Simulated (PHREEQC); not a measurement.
0.25 mol of Quartz (SiO2) reacts with 1 kg of water at 40 °C by the database's rate law, with 0.33 m² per mol, salt factor 1. Oxygen is held at 0.21 atm. The system is closed to CO2. Precipitation was switched off in this run.

Base run: PHREEQC, ion-association model, phreeqc.dat. Each further column changes one thing. The table gives dissolved Si (mol/kgw).

```
time (s)     base  surface area ten times larger  temperature from 40 to 55 °C
--------  -------  -----------------------------  ----------------------------
1250000   1.19e-8                        1.19e-7                       5.79e-8
2500000   2.38e-8                        2.38e-7                       1.16e-7
3750000   3.58e-8                        3.57e-7                       1.74e-7
5000000   4.77e-8                        4.76e-7                       2.31e-7
7500000   7.15e-8                        7.14e-7                       3.47e-7
8750000   8.34e-8                        8.32e-7                       4.05e-7
1.00e7    9.54e-8                        9.51e-7                       4.63e-7
1.12e7    1.07e-7                        1.07e-6                       5.20e-7
1.25e7    1.19e-7                        1.19e-6                       5.78e-7
1.38e7    1.31e-7                        1.31e-6                       6.36e-7
1.62e7    1.55e-7                        1.54e-6                       7.51e-7
1.75e7    1.67e-7                        1.66e-6                       8.09e-7
1.88e7    1.79e-7                        1.78e-6                       8.67e-7
2.00e7    1.91e-7                        1.90e-6                       9.24e-7
```

Away from 25 °C the constants follow the database's enthalpies or fits; those with neither stay at their 25 °C values.
